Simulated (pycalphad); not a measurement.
CALPHAD calculation (pycalphad, COST 507 light-alloy database (1999)), 1 atm. The data set is of 1999 and partly superseded. Diffusion is slow at the low end, where real alloys seldom reach equilibrium.

Molar enthalpy of Si-85Cu (wt.%) in equilibrium (SER reference):

```tsv
T (°C)	H (kJ/mol)	phases
2077	68.76	LIQUID
1977	65.74	LIQUID
1877	62.72	LIQUID
1777	59.71	LIQUID
1677	56.69	LIQUID
1577	53.67	LIQUID
1477	50.65	LIQUID
1377	47.63	LIQUID
1277	44.61	LIQUID
1177	41.58	LIQUID
1077	38.56	LIQUID
977	35.58	LIQUID
877	32.66	LIQUID
777	21.93	CU19SI6_ETA + DIAMOND_A4
677	19.14	CU19SI6_ETA + DIAMOND_A4
577	16.39	CU19SI6_ETA + DIAMOND_A4
477	13.68	CU19SI6_ETA + DIAMOND_A4
377	11.03	CU19SI6_ETA + DIAMOND_A4
277	8.43	CU19SI6_ETA + DIAMOND_A4
```

Cooling from 877 °C to 777 °C, across the freezing range, releases 10.7 kJ/mol, or 201 J/g. The slope is 29 J/(mol K) in the liquid and 28 J/(mol K) just below the solidus, where it includes any heat of precipitation. Liquidus 830 °C, solidus 801 °C. Changes were sought between steps of 100 K, so a narrower field can be missed.

Database names, with the compositions (at.%) that they take in these runs: CU19SI6_ETA: Cu 76 Si 24. DIAMOND_A4 is diamond (Si).
